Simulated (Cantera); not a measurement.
# Adiabatic ignition

An adiabatic, constant-pressure homogeneous reactor starts with 2.27 % CH₄, 10.3 % O₂, 87.4 % N₂, equivalence ratio 0.44, at 1725 K and 4.70 bar.

Model: GRI-Mech 3.0 (53 species, 325 reactions), integrated in Cantera.

```
t (s)     T (K)   x CH₄    x O₂   x H₂O₂    x C₂H₂    x CH₂O     x CH₃
--------  -----  ------  ------  -------  --------  --------  --------
6.00e-6    1725  0.0226   0.103  1.64e-8  2.04e-11   2.90e-6   2.67e-5
1.26e-5    1725  0.0226   0.103  3.18e-8  6.23e-10   1.58e-5   6.89e-5
2.66e-5    1725  0.0223   0.103  6.91e-8   2.66e-8   9.62e-5  0.000204
5.59e-5    1737  0.0194   0.101  7.23e-7   4.56e-6  0.000727  0.000763
0.000118   2150  <1e-12  0.0572  1.80e-7    <1e-12  3.44e-12    <1e-12
0.000247   2198  <1e-12  0.0573  8.73e-8    <1e-12    <1e-12    <1e-12
0.000521   2204  <1e-12  0.0573  7.92e-8    <1e-12    <1e-12    <1e-12
0.00110    2204  <1e-12  0.0573  7.89e-8    <1e-12    <1e-12    <1e-12
0.00230    2204  <1e-12  0.0573  7.89e-8    <1e-12    <1e-12    <1e-12
0.00485    2203  <1e-12  0.0572  7.88e-8    <1e-12    <1e-12    <1e-12
0.0102     2203  <1e-12  0.0570  7.85e-8    <1e-12    <1e-12    <1e-12
0.0215     2201  <1e-12  0.0568  7.81e-8    <1e-12    <1e-12    <1e-12
0.0452     2199  <1e-12  0.0563  7.73e-8    <1e-12    <1e-12    <1e-12
0.0951     2195  <1e-12  0.0555  7.60e-8    <1e-12    <1e-12    <1e-12
0.200      2191  <1e-12  0.0546  7.46e-8    <1e-12    <1e-12    <1e-12
```
x: mole fraction; the columns are a selection and need not sum to one.

| Item | Result |
|---|---|
| time of steepest temperature rise | 75.2 µs |
| temperature at 0.200 s | 2191 K |
| equilibrium temperature | 2189 K |
| x(CH₄) at 0.200 s | <1e-12 (gas-phase equilibrium <1e-12) |
| x(O₂) at 0.200 s | 0.0546 (gas-phase equilibrium 0.0541) |
| x(H₂O₂) at 0.200 s | 7.46e-8 (gas-phase equilibrium 7.37e-8) |
